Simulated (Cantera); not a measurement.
**Equilibrium for silicon oxide and oxynitride deposition: HMDSO + NO + N₂**

Feed: 1 mol HMDSO, a varied amount of NO, 66 mol N₂, at 13300 Pa.

These are equilibrium values from Cantera (NASA tables, ideal gas, pure condensed phases), not measurements of a reactor. Candidate condensed phases: C, C₆H₆, C₇H₈, C₈H₁₈, H₂O, Si, SiC, SiO₂, Si₂N₂O, Si₃N₄; 151 gas species. The feed counts by its element totals alone. Mutual solubility and eutectic melting of coexisting phases are not modelled. The tables hold silica as quartz up to 1696 K and as liquid above; real silica turns to tridymite and cristobalite and melts near 1996 K. Equilibrium is a limit: real reactors are often held back by kinetics, nucleation or transport.

Stable condensed phases:

```
T in K \ n(NO) in mol
         0.13  0.2 0.32 0.51  0.8  1.3    2  3.2    5    8   13
   1575     A    B    B    B    B    B    B    B    B    C    D
   1525     B    B    B    B    B    B    B    B    B    C    D
   1475     B    B    B    B    B    B    B    B    B    C    D
   1425     B    B    B    B    B    B    B    B    B    C    D
   1375     B    B    B    B    B    B    B    B    B    C    D
   1325     B    B    B    B    B    B    B    B    B    C    D
   1275     B    B    B    B    B    B    B    B    B    C    D
   1225     B    B    B    B    B    B    B    B    B    E    D
   1175     B    B    B    B    B    B    B    E    E    F    D
   1125     B    B    B    B    B    E    E    E    F    F    D
   1075     B    B    B    E    E    E    E    E    F    F    D
```

A: C + SiC + Si₂N₂O; B: C + Si₂N₂O; C: SiO₂ + Si₂N₂O; D: SiO₂; E: C + SiO₂ + Si₂N₂O; F: C + SiO₂.
